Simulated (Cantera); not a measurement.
Charge: 1 mol acetone, 0.44 mol H₂, at 477 °C and 0.100 bar.

These are equilibrium values from Cantera (NASA tables, ideal gas, pure condensed phases), not measurements of a reactor. Candidate condensed phases: C, C₆H₆, C₇H₈, C₈H₁₈, H₂O; 110 gas species. The feed counts by its element totals alone. Rates play no part.

Base state: H₂ 0.623, H₂O 0.171, CH₄ 0.124, CO₂ 0.0508, CO 0.0302 (mole fractions); condensed: C(graphite).

What changes in the equilibrium state with this change: acetone replaced by C₂H₂?


```csv
species,before,after
H₂,0.623,0.797
CH₄,0.124,0.203
H₂O,0.171,0
CO₂,0.0508,0
CO,0.0302,0
"C(graphite), mol",2.32,1.76
```

What changes in the equilibrium state with this change: pressure from 0.100 bar to 73.0 bar?


```tsv
species	before	after
CH₄	0.124	0.558
H₂O	0.171	0.346
H₂	0.623	0.0489
CO	0.0302	0.00107
CO₂	0.0508	0.0461
C₂H₆	2.42e-7	6.23e-5
C(graphite), mol	2.32	1.62
```
The ideal-gas law is rough above about 30 bar.
